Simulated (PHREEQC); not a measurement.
Consider water at 25 °C with 0.24 mol MgSO4, 0.0054 mol SrCl2 and 1 mol LiCl per kg of water. Closed to the air; pH follows from the charge balance.

Computed with PHREEQC (ion-association model, phreeqc.dat).

No solid was allowed to form.

Predict the ionic strength.

ionic strength 1.49 mol/kgw.

In which forms is Mg present?

Mg+2 60 %, MgSO4 40 % of the Mg.

Saturation is exceeded, for instance for Celestite; the values hold only as long as no solid forms. Caution: at this ionic strength the ion-association model is outside its range; a Pitzer model would be the better tool where its parameters exist. Complexes and solids missing from the database can't appear.
